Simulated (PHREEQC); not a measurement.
Solution (25 °C): 0.0035 mol NaHCO3, 0.011 mol K2HPO4 and 0.039 mol NaCl per kg of water. Closed to the air; pH follows from the charge balance.

All values are PHREEQC results (ion-association model, wateq4f.dat), not measurements.

The ionic strength comes out as 0.0743 mol/kgw. What activity coefficients do CO3-2, Cl-, OH-, HCO3-, HPO4-2 get?

CO3-2 0.42, Cl- 0.79, OH- 0.78, HCO3- 0.81, HPO4-2 0.41.

This is a speciation only: nothing precipitates in the calculation. H3PO4, which wateq4f.dat lacks, is added to it with the constant of phreeqc.dat.
